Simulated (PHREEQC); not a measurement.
Part of a PHREEQC output (ion-association model, phreeqc.dat) (species under 1e-09 mol/kgw left out):

```
Initial solution 1.

-----------------------------Solution composition------------------------------

	Elements           Molality       Moles

	Ca                4.020e-04   4.020e-04
	Cl                4.180e-03   4.180e-03
	Cu(2)             2.950e-06   2.950e-06
	K                 1.920e-04   1.920e-04
	Mg                1.200e-03   1.200e-03
	Na                7.100e-03   7.100e-03
	S(6)              1.710e-02   1.710e-02
	Zn                1.670e-06   1.670e-06

----------------------------Description of solution----------------------------

                                       pH  =   1.900
                                       pe  =   9.500
    Specific Conductance (µS/cm,  93°C)  = 18086
                        Density (g/cm³)  =   0.96462
                               Volume (L)  =   1.03879
                        Activity of water  =   0.999
                 Ionic strength (mol/kgw)  =   2.790e-02
                       Mass of water (kg)  =   1.000e+00
                 Total alkalinity (eq/kg)  =  -2.799e-02
                       Temperature (°C)  =  93.00
                  Electrical balance (eq)  =   1.120e-04
 Percent error, 100*(Cat-|An|)/(Cat+|An|)  =   0.24
                               Iterations  =   8
                                  Total H  = 1.110404e+02
                                  Total O  = 5.557462e+01

----------------------------Distribution of species----------------------------

                                               Log       Log       Log    mole V
   Species          Molality    Activity  Molality  Activity     Gamma  cm³/mol

   H+              1.463e-02   1.259e-02    -1.835    -1.900    -0.065      0.00
   H2O             5.551e+01   9.992e-01     1.744    -0.000     0.000     18.70
Ca            4.020e-04
   Ca+2            3.134e-04   1.564e-04    -3.504    -3.806    -0.302    -18.70
   CaSO4           6.348e-05   6.389e-05    -4.197    -4.195     0.003      8.79
   CaHSO4+         2.507e-05   2.088e-05    -4.601    -4.680    -0.079     (0)
Cl            4.180e-03
   Cl-             4.180e-03   3.467e-03    -2.379    -2.460    -0.081     16.89
   CuCl+           1.927e-07   1.602e-07    -6.715    -6.795    -0.080     -8.00
   ZnCl+           7.964e-08   6.621e-08    -7.099    -7.179    -0.080     19.72
Cu(2)         2.950e-06
   Cu+2            2.242e-06   1.141e-06    -5.649    -5.943    -0.294    -28.40
   CuSO4           5.144e-07   5.177e-07    -6.289    -6.286     0.003     17.38
   CuCl+           1.927e-07   1.602e-07    -6.715    -6.795    -0.080     -8.00
K             1.920e-04
   K+              1.868e-04   1.548e-04    -3.729    -3.810    -0.082     10.21
   KSO4-           5.157e-06   4.336e-06    -5.288    -5.363    -0.075     33.70
Mg            1.200e-03
   Mg+2            6.870e-04   3.488e-04    -3.163    -3.457    -0.294    -24.15
   MgSO4           5.130e-04   5.163e-04    -3.290    -3.287     0.003      7.14
Na            7.100e-03
   Na+             7.025e-03   5.875e-03    -2.153    -2.231    -0.078      0.45
   NaSO4-          7.546e-05   6.344e-05    -4.122    -4.198    -0.075      8.47
S(6)          1.710e-02
   HSO4-           1.334e-02   1.111e-02    -1.875    -1.954    -0.079     41.21
   SO4-2           3.081e-03   1.517e-03    -2.511    -2.819    -0.308     14.66
   MgSO4           5.130e-04   5.163e-04    -3.290    -3.287     0.003      7.14
   NaSO4-          7.546e-05   6.344e-05    -4.122    -4.198    -0.075      8.47
   CaSO4           6.348e-05   6.389e-05    -4.197    -4.195     0.003      8.79
   CaHSO4+         2.507e-05   2.088e-05    -4.601    -4.680    -0.079     (0)
   KSO4-           5.157e-06   4.336e-06    -5.288    -5.363    -0.075     33.70
   CuSO4           5.144e-07   5.177e-07    -6.289    -6.286     0.003     17.38
   ZnSO4           3.340e-07   3.361e-07    -6.476    -6.473     0.003     16.20
   Zn(SO4)2-2      5.625e-09   2.706e-09    -8.250    -8.568    -0.318     16.72
Zn            1.670e-06
   Zn+2            1.250e-06   6.172e-07    -5.903    -6.210    -0.307    -28.88
   ZnSO4           3.340e-07   3.361e-07    -6.476    -6.473     0.003     16.20
   ZnCl+           7.964e-08   6.621e-08    -7.099    -7.179    -0.080     19.72
   Zn(SO4)2-2      5.625e-09   2.706e-09    -8.250    -8.568    -0.318     16.72

------------------------------Saturation indices-------------------------------

  Phase               SI** log IAP   log K(366 K,   1 atm)

  Gypsum           -1.82     -6.63   -4.81  CaSO4:2H2O
  H2(g)           -23.08    -26.19   -3.11  H2
  H2O(g)           -0.12     -0.00    0.12  H2O
  Halite           -6.31     -4.69    1.61  NaCl
  O2(g)           -19.02    -22.13   -3.11  O2
  Sylvite          -7.45     -6.27    1.18  KCl
  Zn(OH)2(e)      -13.91     -2.41   11.50  Zn(OH)2

**For a gas, SI = log10(fugacity). Fugacity = pressure * phi / 1 atm.
  For ideal gases, phi = 1.
```

Problem. What share of the Na does its main species hold, and what mean charge does dissolved Na carry?

Solution. Na+ holds 99 % of the Na; over all its species the charge per Na is 0.98.

No solid was allowed to form. Complexes and solids missing from the database can't appear. Constants without temperature data keep their 25 °C values here. Rows of some solids may be left out of the saturation table. Solids whose constants lack an enthalpy keep their 25 °C log K in the table.
